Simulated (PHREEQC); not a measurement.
Predominance of Mn at 25 °C: total Mn 4e-05 mol/kgw, in an inert sodium salt; pH is set by adding NaOH or an inert acid, and the ionic strength runs from 0.010 to 0.41 mol/kgw over the map. No CO2 enters from the air. The second axis is log10 of total C(4) in mol/kgw; Mn is present as Mn(2), closed to oxygen. The run lets Rhodochrosite, Pyrochroite precipitate or redissolve, and no other solid.  Each point names the form that holds most of the Mn.

Model: ion-association model, wateq4f.dat, run in PHREEQC.

```
log total C(4) | pH from 2 to 12 in steps of 0.83
    -1 | a  a  a  a  a  b  b  b  b  b  b  b  b
 -1.42 | a  a  a  a  a  a  b  b  b  b  b  b  b
 -1.83 | a  a  a  a  a  a  b  b  b  b  b  b  c
 -2.25 | a  a  a  a  a  a  b  b  b  b  b  b  c
 -2.67 | a  a  a  a  a  a  b  b  b  b  b  b  c
 -3.08 | a  a  a  a  a  a  a  b  b  b  b  b  c
  -3.5 | a  a  a  a  a  a  a  b  b  b  b  b  c
 -3.92 | a  a  a  a  a  a  a  a  b  b  b  c  c
 -4.33 | a  a  a  a  a  a  a  a  a  b  b  c  c
 -4.75 | a  a  a  a  a  a  a  a  a  a  c  c  c
 -5.17 | a  a  a  a  a  a  a  a  a  a  c  c  c
 -5.58 | a  a  a  a  a  a  a  a  a  a  c  c  c
    -6 | a  a  a  a  a  a  a  a  a  a  c  c  c
```

Key: a = Mn+2, b = Rhodochrosite (solid), c = Pyrochroite (solid).

Phases and species missing from the database can't appear, and slow reactions may keep a real system off this map.
